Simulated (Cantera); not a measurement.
Predominance diagram of Ca at 650 K against the partial pressures of O₂ and Br₂ (log10, bar). Standard-state values (1 bar) from the NASA 1993 polynomials, evaluated with Cantera. Candidates: Ca(s), CaBr₂(s), CaO(s). Only these pure phases compete in this equilibrium. Not in the tables: oxide halides.

```
log p(Br₂) \ log p(O₂)
        columns: -30, -27.6, -25.2, -22.8, -20.5, -18.1, -15.7, -13.3, -10.9, -8.5, -6.2, -3.8, -1.4, 1
      1  A A A A A A A A A A A A A A
   -2.5  A A A A A A A A A A A A A A
     -6  A A A A A A A A A A A B B B
   -9.5  A A A A A A A A B B B B B B
    -13  A A A A A B B B B B B B B B
  -16.5  A A B B B B B B B B B B B B
    -20  B B B B B B B B B B B B B B
  -23.5  B B B B B B B B B B B B B B
    -27  B B B B B B B B B B B B B B
  -30.5  B B B B B B B B B B B B B B
    -34  B B B B B B B B B B B B B B
```

A: CaBr₂(s); B: CaO(s).
